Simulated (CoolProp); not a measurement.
The fluid at 298.15 K and 0.628 MPa expands adiabatically to 0.0739 MPa with isentropic efficiency 0.9. The same conditions are run with several fluids, on thermodynamics alone (safety and materials aside).

Values from CoolProp's reference Helmholtz-energy equation of state of each fluid (ammonia: Gao 2020; R1123: Akasaka 2020; dry air: Lemmon 2000; oxygen: Schmidt 1985; R410A: Lemmon 2003). Blends and air are pseudo-pure fits.

```csv
fluid,work (kJ/kg),final temperature (K),final phase,final density (kg/m³)
ammonia,221,233.7,"two-phase, vapour fraction 0.915",0.724
R1123,48.3,228.6,gas,3.26
dry air,123,174.8,gas,1.48
oxygen,111,175.2,gas,1.63
R410A,52.5,218.2,gas,3.06
```
